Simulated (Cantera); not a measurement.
An isothermal, constant-pressure homogeneous reactor starts with C2H6 : O2 : N2 = 0.014 : 0.01 : 1 (molar parts), equivalence ratio 4.9, at 1175 K and 1.00 bar.

Model: GRI-Mech 3.0 (53 species, 325 reactions), integrated in Cantera. GRI-Mech 3.0 stops at C3 and has no aromatics, soot or wall deposition, so with more carbon than oxygen in the feed, carbon stays in small species such as C2H2 where larger ones or solid carbon would form.

One state of this run: x C2H6 = 0.000521; x O2 = 0.00193; x C2H2 = 0.000746; x NO = 5.74e-10; x CO2 = 0.000165; x CH3 = 2.40e-5; x HCO = 9.79e-8. x: mole fraction; the columns are a selection and need not sum to one.

Task: Which value of t (s) does it belong to?
A) 80.0
B) 0.000143
C) 0.107
D) 0.0205

Result: D, 0.0205
